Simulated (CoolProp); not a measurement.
A single-stage vapour-compression cycle with the fluid: evaporating at 251.15 K (dew point), condensing at 309.15 K (bubble point), superheat 8 K, subcooling 0 K, compressor efficiency 0.65, no pressure losses. The same conditions are run with several fluids, on thermodynamics alone (safety and materials aside).

Computed with CoolProp (reference Helmholtz-energy equation of state of each fluid (cis-2-butene: Lemmon 2005; R1234yf: Lemmon 2022; R123: Younglove 1994; carbonyl sulfide: Lemmon 2006; R11: Jacobsen 1992; R407C: Lemmon 2003)). Blends and air are pseudo-pure fits.

```json
[
 {"fluid": "cis-2-butene", "cooling COP": "2.29", "pressure ratio": "8.90", "discharge temperature (K)": "358.5", "refrigerating effect (kJ/kg)": "322", "volumetric capacity (kJ/m³)": "288"},
 {"fluid": "R1234yf", "cooling COP": "1.98", "pressure ratio": "6.61", "discharge temperature (K)": "331.1", "refrigerating effect (kJ/kg)": "106", "volumetric capacity (kJ/m³)": "824"},
 {"fluid": "R123", "cooling COP": "2.28", "pressure ratio": "12.6", "discharge temperature (K)": "350.4", "refrigerating effect (kJ/kg)": "137", "volumetric capacity (kJ/m³)": "105"},
 {"fluid": "carbonyl sulfide", "cooling COP": "2.16", "pressure ratio": "5.24", "discharge temperature (K)": "409.1", "refrigerating effect (kJ/kg)": "218", "volumetric capacity (kJ/m³)": "2050"},
 {"fluid": "R11", "cooling COP": "2.35", "pressure ratio": "10.8", "discharge temperature (K)": "371.5", "refrigerating effect (kJ/kg)": "151", "volumetric capacity (kJ/m³)": "138"},
 {"fluid": "R407C", "cooling COP": "1.82", "pressure ratio": "8.03", "discharge temperature (K)": "369.7", "refrigerating effect (kJ/kg)": "151", "volumetric capacity (kJ/m³)": "1260"}
]
```
